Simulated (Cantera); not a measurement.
Standard-state values (1 bar) from the NASA 1993 polynomials, evaluated with Cantera. Values are per mole of reaction as written; species without (g) are pure solids or liquids, kept so even where they would boil at 1 bar.

Problem. Between 898 and 1098 K, where is each reaction favourable under standard conditions?
- 4 MgO + 2 NF3(g) ⇌ 3 F2(g) + 4 Mg + 2 NO2(g)
- 2 NO2(g) + 4 MgF2 ⇌ 8 F(g) + 4 MgO + N2(g)

Solution. 
- 4 MgO + 2 NF3(g) ⇌ 3 F2(g) + 4 Mg + 2 NO2(g): ΔG° is 2212 kJ at 898 K and 2091 kJ at 1098 K; it stays positive (K < 1). ΔH° is 2758 kJ and ΔS° 607 J/K at 1098 K.
- 2 NO2(g) + 4 MgF2 ⇌ 8 F(g) + 4 MgO + N2(g): ΔG° is 1879 kJ at 898 K and 1706 kJ at 1098 K; it stays positive (K < 1). ΔH° is 2657 kJ and ΔS° 867 J/K at 1098 K.
